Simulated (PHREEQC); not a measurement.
2.3 g of hydrous ferric oxide (600 m²/g; 0.2 weak and 0.005 strong sites per Fe, Dzombak-Morel constants, diffuse double layer) in 1 kg of water with 0.005 mol/kgw of an inert sodium salt and 0.00017 mol NaF, 0.0023 mol SrCl2 and 0.014 mol CdCl2, at 25 °C; the pH is set by adding NaOH or the inert anion's acid. O2 is buffered at 0.21 atm. No CO2 enters from the air. Nothing may precipitate in this run.

The series has 17 steps of pH, from 3 to 11.

All values are PHREEQC results (ion-association model, wateq4f.dat), not measurements.

Q: Near which pH is half of the F sorbed, and on which side is more sorbed?

A: Near pH 7.7, with more sorbed at lower pH.

Along this series the solution becomes supersaturated in solids that the run did not let form, among them Cd(OH)2, CdOHCl. Species that the database lacks are ignored. The oxide is taken as insoluble; below pH 4 it would dissolve.
